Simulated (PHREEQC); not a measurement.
# Arsenic or selenium liquor: an equilibrium model

Dissolve 1.1 mmol/kgw H3AsO4, 0.56 mmol/kgw NaOH and 0.27 mmol/kgw FeCl3 at 25 °C. Closed to the air; pH follows from the charge balance.

Model: ion-association model, wateq4f.dat, run in PHREEQC.

Q: Give the saturation index SI = log(IAP/K) of Goethite (FeOOH), Hematite (Fe2O3), Scorodite (FeAsO4:2H2O), Fe(OH)3(a) (Fe(OH)3), before anything precipitates. Which could form?

A: Goethite +5.66; Hematite +13.32; Scorodite -0.10; Fe(OH)3(a) -0.23. Supersaturated: Goethite, Hematite. (pH 3.16.)

The database's scorodite may be far more soluble than the real mineral, and it has no iron arsenate complexes; the constant wasn't checked at its source.

A positive SI says that a solid can form, not how fast.
